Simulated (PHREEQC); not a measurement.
Model water analysis in mg/L, 20 °C, pH 5.85, pe 11.4: Na 15.3; K 1.31; Ca 0.14; Mg 1.89; Cl 4.49; S(6) as SO4 18.5; Alkalinity as HCO3 19.7; Ba 2.75; O(0) (dissolved oxygen) 0.00874; Pb 0.0593; Br 0.0954.

Na is adjusted to close the charge balance.
Valence states are taken as typed.

Computed with PHREEQC (ion-association model, phreeqc.dat).

| Quantity | Value |
|---|---|
| ionic strength | 0.00112 mol/kgw |

```json
[
 {"species": "CO2", "molality": "0.00106", "activity": "0.00106", "log γ": "0.000"},
 {"species": "Na+", "molality": "0.000599", "activity": "0.000577", "log γ": "-0.016"},
 {"species": "HCO3-", "molality": "0.000324", "activity": "0.000312", "log γ": "-0.016"},
 {"species": "SO4-2", "molality": "0.000189", "activity": "0.000163", "log γ": "-0.064"},
 {"species": "Cl-", "molality": "0.000127", "activity": "0.000122", "log γ": "-0.016"},
 {"species": "Mg+2", "molality": "7.53e-5", "activity": "6.51e-5", "log γ": "-0.064"},
 {"species": "K+", "molality": "3.35e-5", "activity": "3.22e-5", "log γ": "-0.016"},
 {"species": "Ba+2", "molality": "1.87e-5", "activity": "1.61e-5", "log γ": "-0.065"},
 {"species": "Ca+2", "molality": "3.40e-6", "activity": "2.93e-6", "log γ": "-0.064"}
]
```

Precipitation was switched off in this run. Examples of supersaturated solids here: Barite. Others may be too. Complexes and solids missing from the database can't appear.
